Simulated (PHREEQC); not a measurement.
A made-up water analysis in mg/kgw, 25 °C, pH 6.29, pe 3:

```
constituent         mg/kgw
------------------  ------
Na                    1700
K                      217
Ca                     493
Mg                    57.5
Cl                    3230
S(6) as SO4            981
Alkalinity as HCO3       7
Br                    35.1
Ba                    2.75
Si as SiO2            3.79
```

Valence states are taken as typed.

The numbers come from PHREEQC with the ion-association model, phreeqc.dat.

Precipitation was switched off in this run.

Q: What ionic strength, charge-balance error, specific conductance does the model give?

A: ionic strength 0.125 mol/kgw; charge-balance error -1.5 %; specific conductance 10800 µS/cm.

Q: In which forms is Mg present?

A: Mg+2 82 %, MgSO4 18 % of the Mg.

The solution is supersaturated, for example in Barite, so a real one may precipitate; this is no full list.
